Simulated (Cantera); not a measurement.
Input: 1 mol SiC, a varied amount of H₂O, 1.3 mol H₂, equilibrated at 36.8 Torr.

These are equilibrium values from Cantera (NASA tables, ideal gas, pure condensed phases), not measurements of a reactor. Candidate condensed phases: C, C₆H₆, C₇H₈, C₈H₁₈, H₂O, Si, SiC, SiO₂; 123 gas species. Mutual solubility and eutectic melting of coexisting phases are not modelled. The tables hold silica as quartz up to 1696 K and as liquid above; real silica turns to tridymite and cristobalite and melts near 1996 K. Rates play no part.

Task: What condenses at these points (T in °C, n(H₂O) in mol): (1477, 0.05); (1877, 0.031); (1477, 0.21); (1327, 0.34); (1577, 0.019)?

Result: 
```
T (°C)  n(H₂O) in mol  condensed phases  Si condensed (%)
------  -------------  ----------------  ----------------
1477             0.05               SiC              97.5
1877            0.031               SiC              98.2
1477             0.21               SiC              89.5
1327             0.34        SiC + SiO₂              96.7
1577            0.019               SiC              99.0
```
